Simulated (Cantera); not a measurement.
A Cantera script and what it prints.

```python
import numpy as np
import cantera as ct

gas_names = """
    N2 CL2
""".split()
cond_names = """
    Ti(a) TiCL2(s) TiCL3(s) TiCL4(L) TiN(s)
""".split()


# ... load() reads the species with a 1 bar reference pressure and builds the phases ...
species = {s.name: s for s in load("nasa_gas.yaml", gas_names) + load("nasa_condensed.yaml", cond_names)}
T = 725
g = {n: (s.thermo.h(T) - T * s.thermo.s(T)) / (ct.gas_constant * T * np.log(10)) for n, s in species.items()}
valid = cond_names  # the entries whose range holds T


def stable(la, lb):
    # potentials (over RT ln 10) of the two non-metals from log10 p(N2) and log10 p(CL2) in bar
    mu = {}
    mu["N"] = (g["N2"] + la) / 2
    mu["Cl"] = (g["CL2"] + lb) / 2
    cost = {}
    for n in valid:
        c = species[n].composition
        cost[n] = (g[n] - sum(c.get(e, 0) * m for e, m in mu.items())) / c["Ti"]
    return min(cost, key=cost.get)


results = []
for lb in [1, -4, -9, -14, -19, -24, -29, -34, -39, -44, -49]:
    row = [stable(la, lb) for la in [-18, -17.1, -16.3, -15.4, -14.6, -13.7, -12.9, -12, -11.1, -10.3, -9.4, -8.6, -7.7, -6.9, -6, -5.1, -4.3, -3.4, -2.6, -1.7, -0.9, 0]]
    results.append(row)
    print(f"{lb:6.1f}  " + " ".join(f"{valid.index(n):x}" for n in row))
print("key: " + ", ".join(f"{i:x} {n}" for i, n in enumerate(valid)))
```

Output:

```
   1.0  3 3 3 3 3 3 3 3 3 3 3 3 3 3 3 3 3 3 3 3 3 3
  -4.0  3 3 3 3 3 3 3 3 3 3 3 3 3 3 3 3 3 3 3 3 3 3
  -9.0  3 3 3 3 3 3 3 3 3 3 3 3 3 3 3 3 3 3 3 3 3 3
 -14.0  2 2 2 2 2 2 2 2 2 2 2 2 2 2 2 2 2 2 2 2 2 2
 -19.0  2 2 2 2 4 4 4 4 4 4 4 4 4 4 4 4 4 4 4 4 4 4
 -24.0  4 4 4 4 4 4 4 4 4 4 4 4 4 4 4 4 4 4 4 4 4 4
 -29.0  4 4 4 4 4 4 4 4 4 4 4 4 4 4 4 4 4 4 4 4 4 4
 -34.0  4 4 4 4 4 4 4 4 4 4 4 4 4 4 4 4 4 4 4 4 4 4
 -39.0  4 4 4 4 4 4 4 4 4 4 4 4 4 4 4 4 4 4 4 4 4 4
 -44.0  4 4 4 4 4 4 4 4 4 4 4 4 4 4 4 4 4 4 4 4 4 4
 -49.0  4 4 4 4 4 4 4 4 4 4 4 4 4 4 4 4 4 4 4 4 4 4
key: 0 Ti(a), 1 TiCL2(s), 2 TiCL3(s), 3 TiCL4(L), 4 TiN(s)
```

Source: NASA polynomial tables (part measured, part estimated), evaluated in Cantera. The tables' values for TiCl2 are old estimates. TiN: taken at fixed stoichiometry. Not in the tables: Ti2N. Part of the grid cannot be reached: there another gas would pass 10 bar, or a non-metal would condense.
